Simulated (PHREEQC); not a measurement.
Part of a PHREEQC output (ion-association model, wateq4f.dat) (species under 1e-09 mol/kgw left out):

```
Initial solution 1.

-----------------------------Solution composition------------------------------

	Elements           Molality       Moles

	Cl                5.944e-02   5.944e-02
	Fe(3)             5.000e-03   5.000e-03
	Li                4.400e-04   4.400e-04
	S(6)              7.500e-03   7.500e-03

----------------------------Description of solution----------------------------

                                       pH  =   1.334      Charge balance
                                       pe  =   4.000
                        Activity of water  =   0.998
                 Ionic strength (mol/kgw)  =   7.137e-02
                       Mass of water (kg)  =   1.000e+00
                 Total alkalinity (eq/kg)  =  -6.900e-02
                       Temperature (°C)  =  25.00
                  Electrical balance (eq)  =   3.448e-11
 Percent error, 100*(Cat-|An|)/(Cat+|An|)  =   0.00
                               Iterations  =  17
                                  Total H  = 1.110716e+02
                                  Total O  = 5.553631e+01

----------------------------Distribution of species----------------------------

                                               Log       Log       Log    mole V
   Species          Molality    Activity  Molality  Activity     Gamma  cm³/mol

   H+              5.521e-02   4.633e-02    -1.258    -1.334    -0.076      0.00
   H2O             5.551e+01   9.979e-01     1.744    -0.001     0.000     18.07
Cl            5.944e-02
   Cl-             5.838e-02   4.604e-02    -1.234    -1.337    -0.103     (0)
   FeCl+2          8.717e-04   3.644e-04    -3.060    -3.438    -0.379     (0)
   FeCl2+          9.360e-05   7.493e-05    -4.029    -4.125    -0.097     (0)
   FeCl3           3.393e-07   3.450e-07    -6.469    -6.462     0.007     (0)
Fe(3)         5.000e-03
   FeSO4+          2.130e-03   1.712e-03    -2.672    -2.766    -0.095     (0)
   Fe+3            1.269e-03   2.621e-04    -2.896    -3.582    -0.685     (0)
   FeCl+2          8.717e-04   3.644e-04    -3.060    -3.438    -0.379     (0)
   FeHSO4+2        5.173e-04   2.125e-04    -3.286    -3.673    -0.386     (0)
   FeCl2+          9.360e-05   7.493e-05    -4.029    -4.125    -0.097     (0)
   FeOH+2          8.719e-05   3.645e-05    -4.060    -4.438    -0.379     (0)
   Fe(SO4)2-       2.789e-05   2.232e-05    -4.555    -4.651    -0.097     (0)
   Fe2(OH)2+4      1.256e-06   3.575e-08    -5.901    -7.447    -1.546     (0)
   FeCl3           3.393e-07   3.450e-07    -6.469    -6.462     0.007     (0)
   Fe(OH)2+        3.216e-07   2.599e-07    -6.493    -6.585    -0.092     (0)
Li            4.400e-04
   Li+             4.388e-04   3.573e-04    -3.358    -3.447    -0.089     (0)
   LiSO4-          1.156e-06   9.294e-07    -5.937    -6.032    -0.095     (0)
S(6)          7.500e-03
   HSO4-           3.361e-03   2.684e-03    -2.473    -2.571    -0.098     (0)
   FeSO4+          2.130e-03   1.712e-03    -2.672    -2.766    -0.095     (0)
   SO4-2           1.435e-03   5.959e-04    -2.843    -3.225    -0.382     (0)
   FeHSO4+2        5.173e-04   2.125e-04    -3.286    -3.673    -0.386     (0)
   Fe(SO4)2-       2.789e-05   2.232e-05    -4.555    -4.651    -0.097     (0)
   LiSO4-          1.156e-06   9.294e-07    -5.937    -6.032    -0.095     (0)

------------------------------Saturation indices-------------------------------

  Phase               SI** log IAP   log K(298 K,   1 atm)

  Fe(OH)2.7Cl.3     2.66     -0.38   -3.04  Fe(OH)2.7Cl0.3
  Fe(OH)3(a)       -4.47      0.42    4.89  Fe(OH)3
  Goethite          1.42      0.42   -1.00  FeOOH
  H2(g)           -10.67    -13.82   -3.15  H2
  H2O(g)           -1.51     -0.00    1.51  H2O
  Hematite          4.85      0.84   -4.01  Fe2O3
  JarositeH        -5.14    -10.53   -5.39  (H3O)Fe3(SO4)2(OH)6
  Maghemite        -5.55      0.84    6.39  Fe2O3
  O2(g)           -61.85    -64.75   -2.89  O2

**For a gas, SI = log10(fugacity). Fugacity = pressure * phi / 1 atm.
  For ideal gases, phi = 1.
```

Task: What share of the Fe does its main species hold, and what mean charge does dissolved Fe carry?

Result: FeSO4+ holds 43 % of the Fe; over all its species the charge per Fe is 1.79.

No solid was allowed to form. Examples of supersaturated solids here: Hematite (slow to form), Goethite (slow to form). Others may be too. Complexes and solids missing from the database can't appear. Rows of some solids may be left out of the saturation table. The pe isn't typed and stays at its default of 4, so the indices of metals, sulfur and redox gases mean little.
